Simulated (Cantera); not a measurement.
Feed: 1 mol Ti, 10 mol NH₃, held at 1373 K and 13.3 mbar.

Equilibrium computed with Cantera from the NASA thermochemical tables; the gas is ideal and each condensed phase is pure. Candidate condensed phases: Ti, TiN; 10 gas species. TiN: taken at fixed stoichiometry. The numbers say what is thermodynamically allowed, not how fast it happens.

Base state: H₂ 0.769, N₂ 0.231, H 2.53e-5 (mole fractions); condensed: TiN(s).

What changes in the equilibrium state with this change: NH₃ from 10 to 0.29 mol?


| species | before | after |
|---|---|---|
| H₂ | 0.769 | 1.000 |
| H | 2.53e-5 | 2.88e-5 |
| N₂ | 0.231 | <1e-9 |
| TiN(s), mol | 1.00 | 0.290 |
| Ti(β), mol | 0 | 0.710 |
Mutual solubility and eutectic melting of coexisting phases are not modelled. Condensed phases not in the tables: Ti₂N, N, O or C dissolved in the metal.
